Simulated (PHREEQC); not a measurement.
# Spent oxide etchant: speciation

A solution holds 0.029 mol/kgw HF and 0.016 mol/kgw H2SiF6, at 25 °C. Closed to the air; pH follows from the charge balance.

The numbers come from PHREEQC with the ion-association model, wateq4f.dat.

Problem. Give the saturation index SI = log(IAP/K) of SiO2(a) (SiO2), Chalcedony (SiO2), Quartz (SiO2), before anything precipitates. Which could form?

Solution. SiO2(a) -4.05; Chalcedony -3.21; Quartz -2.78. All of them are undersaturated. (pH 1.55.)

SiF6-2 is the database's only silicon fluoride.

A positive SI says that a solid can form, not how fast.
